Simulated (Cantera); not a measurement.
Input (Python, Cantera) and output of one run.

```python
import numpy as np
import cantera as ct

gas_names = """
    C CCL CCL2 CCL3 CCL4 CH CHCL CHCL3 CH2 CH2CL2 CH3 CH3CL CH4 C2 C2CL2 C2CL4 C2CL6 C2H C2HCL
    C2H2,acetylene C2H2,vinylidene C2H3,vinyl C2H4 C2H5 C2H6 C3 C3H3,propargyl C3H4,allene C3H4,propyne
    C3H4,cyclo- C3H5,allyl C3H6,propylene C3H6,cyclo- C3H7,n-propyl C3H7,i-propyl C3H8 C4 C4H2
    C4H4,1,3-cyclo- C4H6,butadiene C4H6,2-butyne C4H6,cyclo- C4H8,1-butene C4H8,cis2-buten
    C4H8,tr2-butene C4H8,isobutene C4H8,cyclo- C4H9,n-butyl C4H9,i-butyl C4H9,s-butyl C4H9,t-butyl
    C4H10,isobutane C4H10,n-butane C5 C5H6,1,3cyclo- C5H8,cyclo- C5H10,1-pentene C5H10,cyclo-
    C5H11,pentyl C5H11,t-pentyl C5H12,n-pentane C5H12,i-pentane CH3C(CH3)2CH3 C6H2 C6H5,phenyl C6H6
    C6H10,cyclo- C6H12,1-hexene C6H12,cyclo- C6H13,n-hexyl C7H7,benzyl C7H8 C7H14,1-heptene
    C7H15,n-heptyl C7H16,n-heptane C8H8,styrene C8H10,ethylbenz C8H16,1-octene C8H17,n-octyl
    C8H18,isooctane C8H18,n-octane C9H19,n-nonyl C10H8,naphthale C10H21,n-decyl C12H9,o-bipheny
    C12H10,bipheny CL CL2 H HCL H2 Si SiC SiC2 SiC4H12 SiCL SiCL2 SiCL3 SiCL4 SiH SiHCL3 SiH2 SiH2CL2
    SiH3 SiH3CL SiH4 Si2 Si2C Si3
""".split()
cond_names = """
    C(gr) C6H6(L) C7H8(L) C8H18(L),n-octa Si(cr) Si(L) SiC(b)
""".split()


def load(file, names, dense=False):
    # The tables refer to 1 bar. Condensed volumes are neglected.
    table = {s.name: s for s in ct.Species.list_from_file(file)}
    out = []
    for n in names:
        d = dict(table[n].input_data)
        d["thermo"] = dict(d["thermo"], **{"reference-pressure": 1e5})
        if dense:
            d["equation-of-state"] = {"model": "constant-volume", "density": "1e6 g/cm^3"}
        out.append(ct.Species.from_dict(d))
    return out


gas = ct.Solution(thermo="ideal-gas", species=load("nasa_gas.yaml", gas_names))
cond = {s.name: ct.Solution(thermo="fixed-stoichiometry", species=[s], name=s.name)
        for s in load("nasa_condensed.yaml", cond_names, dense=True)}
atoms = {
    'SiHCl3': {'Si': 1, 'H': 1, 'CL': 3},
    'C2H4': {'C': 2, 'H': 4},
    'H2': {'H': 2},
}
top_T = {'C(gr)': 4500, 'SiC(b)': 3050}  # K; cautious upper limits of use, not melting points


def equilibrate(T, P, feed):
    n = {}
    for name, mol in feed.items():
        for a, k in atoms[name].items():
            n[a] = n.get(a, 0.0) + k * mol
    gas.TPX = T, P, n
    mass = sum(n.values()) * gas.mean_molecular_weight
    gas.equilibrate("TP")
    valid = [c for c in cond.values() if c.min_temp <= T <= top_T.get(c.name, c.max_temp)]
    mix = ct.Mixture([(gas, mass / gas.mean_molecular_weight)] + [(c, 0.0) for c in valid])
    mix.T, mix.P = T, P
    mix.equilibrate("TP", solver="vcs", rtol=1e-11, max_steps=5000)
    return mix


results = []
feed = {'SiHCl3': 1, 'C2H4': 0.19, 'H2': 9.1}  # mol
P = 10000  # Pa
for T in [1073, 1148, 1223, 1298, 1373, 1448, 1523, 1598, 1673, 1748, 1823]:
    mix = equilibrate(T, P, feed)
    results.append((T, P, feed, dict(zip(mix.species_names, mix.species_moles))))
    x = sorted(zip(gas.X, gas.species_names), reverse=True)
    print(f"T = {T:g} K  P = {P:g} Pa  gas = {mix.phase_moles(0):.4g} mol")
    print("   x: " + "  ".join(f"{s} {v:.3e}" for v, s in x if v > 0.0001))
    print("   condensed (mol): " + ("  ".join(f"{mix.phase(i).name} {mix.phase_moles(i):.4g}"
          for i in range(1, mix.n_phases) if mix.phase_moles(i) > 1e-12) or "none"))
```

Output:

```
T = 1073 K  P = 10000 Pa  gas = 10.87 mol
   x: H2 8.841e-01  HCL 5.883e-02  SiCL4 4.660e-02  SiHCL3 8.581e-03  SiCL3 1.203e-03  SiCL2 4.969e-04  SiH2CL2 1.844e-04
   condensed (mol): SiC(b) 0.3796
T = 1148 K  P = 10000 Pa  gas = 10.91 mol
   x: H2 8.756e-01  HCL 6.758e-02  SiCL4 4.007e-02  SiHCL3 1.041e-02  SiCL3 3.200e-03  SiCL2 2.822e-03  SiH2CL2 3.391e-04
   condensed (mol): SiC(b) 0.3799
T = 1223 K  P = 10000 Pa  gas = 11 mol
   x: H2 8.607e-01  HCL 8.287e-02  SiCL4 3.066e-02  SiHCL3 9.829e-03  SiCL2 9.445e-03  SiCL3 6.027e-03  SiH2CL2 4.201e-04
   condensed (mol): SiC(b) 0.38
T = 1298 K  P = 10000 Pa  gas = 11.13 mol
   x: H2 8.409e-01  HCL 1.034e-01  SiCL2 2.029e-02  SiCL4 1.966e-02  SiCL3 8.168e-03  SiHCL3 7.214e-03  SiH2CL2 3.729e-04
   condensed (mol): SiC(b) 0.38
T = 1373 K  P = 10000 Pa  gas = 11.27 mol
   x: H2 8.217e-01  HCL 1.232e-01  SiCL2 3.193e-02  SiCL4 1.016e-02  SiCL3 8.377e-03  SiHCL3 4.287e-03  SiH2CL2 2.676e-04
   condensed (mol): SiC(b) 0.38
T = 1448 K  P = 10000 Pa  gas = 11.36 mol
   x: H2 8.084e-01  HCL 1.370e-01  SiCL2 4.090e-02  SiCL3 6.950e-03  SiCL4 4.339e-03  SiHCL3 2.189e-03  SiH2CL2 1.708e-04
   condensed (mol): SiC(b) 0.38
T = 1523 K  P = 10000 Pa  gas = 11.42 mol
   x: H2 8.010e-01  HCL 1.446e-01  SiCL2 4.637e-02  SiCL3 5.102e-03  SiCL4 1.676e-03  SiHCL3 1.042e-03  SiH2CL2 1.042e-04
   condensed (mol): SiC(b) 0.38
T = 1598 K  P = 10000 Pa  gas = 11.45 mol
   x: H2 7.973e-01  HCL 1.484e-01  SiCL2 4.937e-02  SiCL3 3.581e-03  SiCL4 6.428e-04  SiHCL3 4.956e-04  H 1.503e-04
   condensed (mol): SiC(b) 0.38
T = 1673 K  P = 10000 Pa  gas = 11.46 mol
   x: H2 7.953e-01  HCL 1.503e-01  SiCL2 5.102e-02  SiCL3 2.507e-03  H 3.212e-04  SiCL4 2.571e-04  SiHCL3 2.441e-04
   condensed (mol): SiC(b) 0.38
T = 1748 K  P = 10000 Pa  gas = 11.47 mol
   x: H2 7.939e-01  HCL 1.513e-01  SiCL2 5.194e-02  SiCL3 1.782e-03  H 6.438e-04  SiHCL3 1.259e-04  SiCL4 1.091e-04
   condensed (mol): SiC(b) 0.38
T = 1823 K  P = 10000 Pa  gas = 11.48 mol
   x: H2 7.927e-01  HCL 1.519e-01  SiCL2 5.242e-02  SiCL3 1.292e-03  H 1.220e-03  CL 1.783e-04  SiCL 1.085e-04
   condensed (mol): SiC(b) 0.38
```

Cantera equilibrium calculation (NASA polynomials, part measured and part estimated; ideal gas, pure solids and liquids). The tables' values for SiCl3, SiCl are old estimates; treat these amounts as uncertain. Gases not in the tables: Si2H6 and higher silanes.
